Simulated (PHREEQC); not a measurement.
Solution A (0.04 mol NaHCO3, 0.0083 mol NH3 and 0.031 mol NaCl per kg of water) is mixed with solution B (18 mmol/kgw HF, 34 mmol/kgw NH4HF2, 4.7 mmol/kgw (NH4)2SiF6 and 13 mmol/kgw H3PO4) at 25 °C; shares are by mass of water, 1 kg in all. O2 is buffered at 0.21 atm. No CO2 enters from the air. Solids allowed: SiO2(a), Halite. Others were left out.

Equilibrium calculation in PHREEQC: ion-association model, phreeqc.dat.

| share of solution B | pH | SiF6-2 (mol/kgw) | HCO3- (mol/kgw) | H2PO4- (mol/kgw) |
|---|---|---|---|---|
| 0 | 9.07 | 0 | 0.0336 | 0 |
| 0.05 | 8.57 | 0 | 0.0352 | 1.32e-5 |
| 0.1 | 7.43 | 0 | 0.0330 | 0.000292 |
| 0.15 | ? | 4.66e-12 | 0.0269 | 0.00101 |
| 0.2 | 6.53 | 7.87e-10 | 0.0207 | 0.00182 |
| 0.3 | 5.88 | 5.37e-6 | 0.00826 | ? |
| 0.35 | 5.46 | 0.000393 | 0.00359 | 0.00439 |
| 0.4 | 5.16 | ? | 0.00177 | 0.00510 |
| 0.45 | 4.22 | 0.00211 | ? | 0.00580 |
| 0.5 | 3.74 | 0.00235 | 6.08e-5 | 0.00636 |
| 0.55 | 3.50 | 0.00258 | 3.13e-5 | 0.00689 |
| 0.6 | 3.33 | 0.00282 | 1.89e-5 | 0.00739 |
| 0.65 | 3.20 | 0.00305 | 1.23e-5 | 0.00786 |
| 0.7 | 3.10 | 0.00329 | 8.21e-6 | 0.00830 |
| 0.8 | 2.92 | 0.00376 | 3.67e-6 | 0.00910 |
| 0.85 | 2.85 | 0.00399 | 2.33e-6 | 0.00946 |
| 0.9 | 2.79 | 0.00423 | 1.33e-6 | ? |
| 0.95 | 2.73 | 0.00446 | 5.79e-7 | 0.0101 |
| 1 | 2.67 | 0.00470 | 0 | 0.0103 |

Q: Some entries are withheld; supply them.

A: 
- 0.15, pH: 6.87
- 0.3, H2PO4- (mol/kgw): 0.00356
- 0.4, SiF6-2 (mol/kgw): 0.00152
- 0.45, HCO3- (mol/kgw): 0.000201
- 0.9, H2PO4- (mol/kgw): 0.00978

Species that the database lacks are ignored. Carbamate, which ammonia and carbonate form, is missing from the database. SiF6-2 is the database's only silicon fluoride.
